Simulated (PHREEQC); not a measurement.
**Brackish or sea water: speciation**

A made-up water analysis in mmol/kgw, 49 °C, pH 6.53, pe 2.8:

| constituent | mmol/kgw |
|---|---|
| Na | 273 |
| K | 43.5 |
| Ca | 3.89 |
| Mg | 8.01 |
| Cl | 166 |
| S(6) | 82 |
| Alkalinity (meq/kgw) | 0.133 |
| Mn(2) | 9.61 |
| Br | 0.0783 |
| Sr | 2.57 |
| Fe(2) | 0.146 |

Valence states are taken as typed.

Equilibrium calculation in PHREEQC: ion-association model, wateq4f.dat.

Each row changes one thing in this solution. No solid was allowed to form.

```
case                                         ionic strength (mol/kgw)  SO4-2 (mol/kgw)  NaSO4- (mol/kgw)  Mn+2 (mol/kgw)  MgSO4 (mol/kgw)  KSO4- (mol/kgw)  SI of Rhodochrosite (MnCO3)  SI of Gypsum (CaSO4:2H2O)
-------------------------------------------  ------------------------  ---------------  ----------------  --------------  ---------------  ---------------  ---------------------------  -------------------------
as made                                                         0.368           0.0506            0.0165         0.00508          0.00440          0.00421                        +0.55                      -0.56
pH from 6.53 to 5.53 at the same alkalinity                     0.368           0.0506            0.0165         0.00508          0.00440          0.00421                            ?                      -0.56
Sr from 2.57 to 1.28 mmol/kgw                                   0.367           0.0509            0.0167         0.00506          0.00442          0.00424                        +0.55                      -0.55
Fe(2) from 0.146 to 0.073 mmol/kgw                              0.368           0.0506            0.0165         0.00508          0.00440          0.00422                        +0.55                      -0.56
pH from 6.53 to 7.03 at the same alkalinity                     0.368           0.0506            0.0165         0.00508          0.00440          0.00421                            ?                      -0.56
```

Question: Complete the blanks.

Answer: 
- pH from 6.53 to 5.53 at the same alkalinity, SI of Rhodochrosite (MnCO3): -0.40
- pH from 6.53 to 7.03 at the same alkalinity, SI of Rhodochrosite (MnCO3): +1.01

Complexes and solids missing from the database can't appear. Some of these states are supersaturated (in Celestite, Rhodochrosite, for instance). At this temperature some constants are extrapolated from 25 °C, and those without enthalpy data are left unchanged.
